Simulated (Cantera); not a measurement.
Charge: 1 mol CH4, 0.58 mol NH3, 13 mol H2, 0.33 mol H2O, at 1000 Pa.

Method: chemical equilibrium by Gibbs-energy minimisation in Cantera with the NASA 1993 tables (ideal gas, pure condensed phases). Candidate condensed phases: C, C6H6, C7H8, C8H18, H2O; 136 gas species. Rates play no part.

Problem. What share of the C ends up in condensed phases as a function of T (°C), at 1327, 1377, 1427, 1477, 1527, 1577, 1627, 1677, 1727, 1777, 1827, 1877, 1927, 1977?

Solution. 
```
T (°C)  C condensed (%)           as
------  ---------------  -----------
1327               66.4  C(graphite)
1377               66.2  C(graphite)
1427               65.9  C(graphite)
1477               65.6  C(graphite)
1527               65.1  C(graphite)
1577               64.4  C(graphite)
1627               63.6  C(graphite)
1677               62.6  C(graphite)
1727               61.3  C(graphite)
1777               59.6  C(graphite)
1827               57.7  C(graphite)
1877               55.3  C(graphite)
1927               52.4  C(graphite)
1977               49.0  C(graphite)
```
